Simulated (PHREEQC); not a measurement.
PHREEQC input (ion-association model, wateq4f.dat):

```
SOLUTION 1
  temp 25
  units mmol/kgw
  pH 7 charge
  S(6) 28
  Cu(2) 28
  As(5) 8.9
  F 1.3
  Na 7.9
  Cl 6.6
END
```

Output (species under 1e-10 mol/kgw left out):

```
Initial solution 1.

-----------------------------Solution composition------------------------------

	Elements           Molality       Moles

	As(5)             8.900e-03   8.900e-03
	Cl                6.600e-03   6.600e-03
	Cu(2)             2.800e-02   2.800e-02
	F                 1.300e-03   1.300e-03
	Na                7.900e-03   7.900e-03
	S(6)              2.800e-02   2.800e-02

----------------------------Description of solution----------------------------

                                       pH  =   2.570      Charge balance
                                       pe  =   4.000
                        Activity of water  =   0.999
                 Ionic strength (mol/kgw)  =   8.119e-02
                       Mass of water (kg)  =   1.000e+00
                 Total alkalinity (eq/kg)  =  -8.900e-03
                       Temperature (°C)  =  25.00
                  Electrical balance (eq)  =  -1.004e-12
 Percent error, 100*(Cat-|An|)/(Cat+|An|)  =  -0.00
                               Iterations  =  12
                                  Total H  = 1.110391e+02
                                  Total O  = 5.565382e+01

----------------------------Distribution of species----------------------------

                                               Log       Log       Log    mole V
   Species          Molality    Activity  Molality  Activity     Gamma  cm³/mol

   H+              3.227e-03   2.691e-03    -2.491    -2.570    -0.079      0.00
   H2O             5.551e+01   9.987e-01     1.744    -0.001     0.000     18.07
As(5)         8.900e-03
   H2AsO4-         6.276e-03   4.978e-03    -2.202    -2.303    -0.101     (0)
   H3AsO4          2.623e-03   2.673e-03    -2.581    -2.573     0.008     (0)
   HAsO4-2         3.235e-07   1.280e-07    -6.490    -6.893    -0.403     (0)
Cl            6.600e-03
   Cl-             6.467e-03   5.040e-03    -2.189    -2.298    -0.108     (0)
   CuCl+           1.327e-04   1.041e-04    -3.877    -3.983    -0.106     (0)
   CuCl2           2.764e-07   2.816e-07    -6.558    -6.550     0.008     (0)
Cu(2)         2.800e-02
   Cu+2            1.807e-02   7.670e-03    -1.743    -2.115    -0.372     (0)
   CuSO4           9.751e-03   9.935e-03    -2.011    -2.003     0.008     (0)
   CuCl+           1.327e-04   1.041e-04    -3.877    -3.983    -0.106     (0)
   CuF+            4.193e-05   3.325e-05    -4.377    -4.478    -0.101     (0)
   CuCl2           2.764e-07   2.816e-07    -6.558    -6.550     0.008     (0)
   CuOH+           3.631e-08   2.847e-08    -7.440    -7.546    -0.106     (0)
   Cu2(OH)2+2      8.963e-10   3.546e-10    -9.048    -9.450    -0.403     (0)
F             1.300e-03
   HF              9.437e-04   9.615e-04    -3.025    -3.017     0.008     (0)
   F-              3.065e-04   2.382e-04    -3.514    -3.623    -0.109     (0)
   CuF+            4.193e-05   3.325e-05    -4.377    -4.478    -0.101     (0)
   H2F2            2.365e-06   2.409e-06    -5.626    -5.618     0.008     (0)
   HF2-            1.131e-06   8.790e-07    -5.947    -6.056    -0.109     (0)
   NaF             8.191e-07   8.346e-07    -6.087    -6.079     0.008     (0)
Na            7.900e-03
   Na+             7.657e-03   6.087e-03    -2.116    -2.216    -0.100     (0)
   NaSO4-          2.417e-04   1.935e-04    -3.617    -3.713    -0.097     (0)
   NaF             8.191e-07   8.346e-07    -6.087    -6.079     0.008     (0)
S(6)          2.800e-02
   SO4-2           1.591e-02   6.344e-03    -1.798    -2.198    -0.399     (0)
   CuSO4           9.751e-03   9.935e-03    -2.011    -2.003     0.008     (0)
   HSO4-           2.100e-03   1.660e-03    -2.678    -2.780    -0.102     (0)
   NaSO4-          2.417e-04   1.935e-04    -3.617    -3.713    -0.097     (0)

------------------------------Saturation indices-------------------------------

  Phase               SI** log IAP   log K(298 K,   1 atm)

  Antlerite        -6.56      1.73    8.29  Cu3(OH)4SO4
  As2O5(cr)       -13.37     -5.14    8.23  As2O5
  Atacamite        -6.16      1.18    7.34  Cu2(OH)3Cl
  Brochantite     -10.58      4.76   15.34  Cu4(OH)6SO4
  Chalcanthite     -1.68     -4.32   -2.64  CuSO4:5H2O
  Cu(OH)2          -5.62      3.02    8.64  Cu(OH)2
  Cu3(AsO4)2:6w    -3.17    -38.29  -35.12  Cu3(AsO4)2:6H2O
  CuF2             -8.74     -9.36   -0.62  CuF2
  CuF2:2H2O        -4.81     -9.36   -4.55  CuF2:2H2O
  CuOCuSO4        -12.82     -1.29   11.53  CuO:CuSO4
  CuSO4            -7.32     -4.31    3.01  CuSO4
  H2(g)           -13.14    -16.29   -3.15  H2
  H2O(g)           -1.51     -0.00    1.51  H2O
  Halite           -6.10     -4.51    1.58  NaCl
  Langite         -12.03      4.76   16.79  Cu4(OH)6SO4:H2O
  Melanothallite  -10.44     -6.71    3.73  CuCl2
  Mirabilite       -5.52     -6.63   -1.11  Na2SO4:10H2O
  O2(g)           -56.91    -59.80   -2.89  O2
  Tenorite         -4.60      3.02    7.62  CuO
  Thenardite       -6.45     -6.63   -0.18  Na2SO4

**For a gas, SI = log10(fugacity). Fugacity = pressure * phi / 1 atm.
  For ideal gases, phi = 1.
```

Precipitation was switched off in this run. The database has no arsenate complexes of Cu. Rows of some solids may be left out of the saturation table. The pe isn't typed and stays at its default of 4, so the indices of metals, sulfur and redox gases mean little.
